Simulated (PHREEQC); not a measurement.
Predominance of As at 25 °C: total As 0.004 mol/kgw, Br 0.014, C(4) 0.00035, in an inert sodium salt; pH is set by adding NaOH or an inert acid, and the ionic strength runs from 0.16 to 0.32 mol/kgw over the map. No CO2 enters from the air. The second axis is pe, inside the stability field of water, with full redox equilibrium; C(-4) is shut off. Solids allowed: Arsenolite, As_native. Others were left out.  Each point names the form that holds most of the As.

Computed with PHREEQC (ion-association model, wateq4f.dat).

Task: At pe = -7, how does the predominant form change with pH (grid from 8 to 13, step 1)?

Result: As_native (solid) at pH 8 to 9; H2AsO3- at pH 10 to 11; AsO4-3 at pH 12 to 13.

Task: At pe = 12.5, how does the predominant form change with pH (grid from 1 to 7, step 1)?

Result: H3AsO4 (aq) at pH 1 to 2; H2AsO4- at pH 3 to 6; HAsO4-2 at pH 7.

Phases and species missing from the database can't appear, and slow reactions may keep a real system off this map.  Bromine and chlorine redox is not in the database.
